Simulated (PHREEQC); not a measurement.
PHREEQC input (Pitzer model, pitzer.dat):

```
SOLUTION 1
  temp 80
  units mol/kgw
  pH 7 charge
  Cl 0.052
  Na 0.052
END
SELECTED_OUTPUT 1
  -reset false
  -pH true
  -pe true
  -ionic_strength true
  -water true
  -totals Cl Na
  -molalities H+ Na+ Cl- OH-
  -equilibrium_phases Halite
PRINT
  -reset false
USE solution 1
REACTION_TEMPERATURE 1
  10 15.3 20.7 26 31.3 36.7 42 47.3 52.7 58 63.3 68.7 74 79.3 84.7 90
EQUILIBRIUM_PHASES 1
  Halite 0 30
END
```

Selected output (columns that matter, 16 of 16 rows; T (°C) added in front):

```
T (°C)	pH	mu	Cl	Na	m_H+	m_Na+	m_Cl-	m_OH-	Halite
10	6.6353	6.1012	6.1012	6.1012	2.775e-08	6.1012	6.1012	2.775e-08	23.951
15.3	6.5397	6.1028	6.1028	6.1028	3.5746e-08	6.1028	6.1028	3.5746e-08	23.949
20.7	6.4475	6.1143	6.1143	6.1143	4.556e-08	6.1143	6.1143	4.556e-08	23.938
26	6.362	6.1333	6.1333	6.1333	5.7025e-08	6.1333	6.1333	5.7025e-08	23.919
31.3	6.2808	6.1586	6.1586	6.1586	7.0507e-08	6.1586	6.1586	7.0507e-08	23.893
36.7	6.2025	6.1896	6.1896	6.1896	8.653e-08	6.1896	6.1896	8.653e-08	23.862
42	6.1295	6.2241	6.2241	6.2241	1.0471e-07	6.2241	6.2241	1.0471e-07	23.828
47.3	6.0602	6.262	6.262	6.262	1.2554e-07	6.262	6.262	1.2554e-07	23.79
52.7	5.9931	6.3032	6.3032	6.3032	1.4969e-07	6.3032	6.3032	1.4969e-07	23.749
58	5.9305	6.3458	6.3458	6.3458	1.7649e-07	6.3458	6.3458	1.7649e-07	23.706
63.3	5.871	6.3901	6.3901	6.3901	2.0656e-07	6.3901	6.3901	2.0656e-07	23.662
68.7	5.8133	6.4367	6.4367	6.4367	2.4077e-07	6.4367	6.4367	2.4077e-07	23.615
74	5.7595	6.4835	6.4835	6.4835	2.7806e-07	6.4835	6.4835	2.7806e-07	23.569
79.3	5.7083	6.5312	6.5312	6.5312	3.192e-07	6.5312	6.5312	3.192e-07	23.521
84.7	5.6587	6.5806	6.5806	6.5806	3.6527e-07	6.5806	6.5806	3.6527e-07	23.471
90	5.6124	6.6298	6.6298	6.6298	4.1475e-07	6.6298	6.6298	4.1475e-07	23.422
```

At this temperature some constants are extrapolated from 25 °C, and those without enthalpy data are left unchanged.
